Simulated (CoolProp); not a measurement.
The fluid at 391.39 K and 13.7 MPa is throttled through a valve to 3.51 MPa with no heat exchange. The same conditions are run with several fluids, on thermodynamics alone (safety and materials aside).

Computed with CoolProp (reference Helmholtz-energy equation of state of each fluid (1,2-dichloroethane: Thol 2015; n-dodecane: Lemmon 2004; n-octane: Beckmüller 2019; n-undecane: Aleksandrov 2011; cyclohexane: Zhou 2014)).

```json
[
 {"fluid": "1,2-dichloroethane", "temperature change (K)": "+2.8", "final density (kg/m³)": "1100"},
 {"fluid": "n-dodecane", "temperature change (K)": "+3.5", "final density (kg/m³)": "___"},
 {"fluid": "n-octane", "temperature change (K)": "___", "final density (kg/m³)": "___"},
 {"fluid": "n-undecane", "temperature change (K)": "+3.4", "final density (kg/m³)": "___"},
 {"fluid": "cyclohexane", "temperature change (K)": "+2.8", "final density (kg/m³)": "___"}
]
```

### Question
Complete the blanks.

### Answer

- n-dodecane, final density (kg/m³): 678
- n-octane, temperature change (K): +3.0
- n-octane, final density (kg/m³): 622
- n-undecane, final density (kg/m³): 667
- cyclohexane, final density (kg/m³): 683
